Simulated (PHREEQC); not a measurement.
Part of a PHREEQC output (ion-association model, phreeqc.dat) (species under 1e-09 mol/kgw left out):

```
Initial solution 1.

-----------------------------Solution composition------------------------------

	Elements           Molality       Moles

	F                 1.800e-02   1.800e-02

----------------------------Description of solution----------------------------

                                       pH  =   2.495      Charge balance
                                       pe  =   4.000
    Specific Conductance (µS/cm,  25°C)  = 1303
                        Density (g/cm³)  =   0.99722
                               Volume (L)  =   1.00315
                        Activity of water  =   1.000
                 Ionic strength (mol/kgw)  =   3.389e-03
                       Mass of water (kg)  =   1.000e+00
                 Total alkalinity (eq/kg)  =  -1.800e-02
                       Temperature (°C)  =  25.00
                  Electrical balance (eq)  =   2.381e-13
 Percent error, 100*(Cat-|An|)/(Cat+|An|)  =   0.00
                               Iterations  =   7
                                  Total H  = 1.110304e+02
                                  Total O  = 5.550622e+01

----------------------------Distribution of species----------------------------

                                               Log       Log       Log    mole V
   Species          Molality    Activity  Molality  Activity     Gamma  cm³/mol

   H+              3.389e-03   3.197e-03    -2.470    -2.495    -0.025      0.00
   H2O             5.551e+01   9.996e-01     1.744    -0.000     0.000     18.07
F             1.800e-02
   HF              1.443e-02   1.444e-02    -1.841    -1.840     0.000     12.50
   F-              3.212e-03   3.012e-03    -2.493    -2.521    -0.028     -1.29
   HF2-            1.779e-04   1.669e-04    -3.750    -3.777    -0.028     22.09

------------------------------Saturation indices-------------------------------

  Phase               SI** log IAP   log K(298 K,   1 atm)

  H2(g)           -13.04    -16.14   -3.10  H2
  H2O(g)           -1.50     -0.00    1.50  H2O
  O2(g)           -57.21    -60.10   -2.89  O2

**For a gas, SI = log10(fugacity). Fugacity = pressure * phi / 1 atm.
  For ideal gases, phi = 1.
```

Problem. What share of the F does its main species hold, and what mean charge does dissolved F carry?

Solution. HF holds 80 % of the F; over all its species the charge per F is -0.19.

Precipitation was switched off in this run. Rows of some solids may be left out of the saturation table. The pe isn't typed and stays at its default of 4, so the indices of metals, sulfur and redox gases mean little. The printed conductance leaves out ions that have no diffusion coefficient in the database.
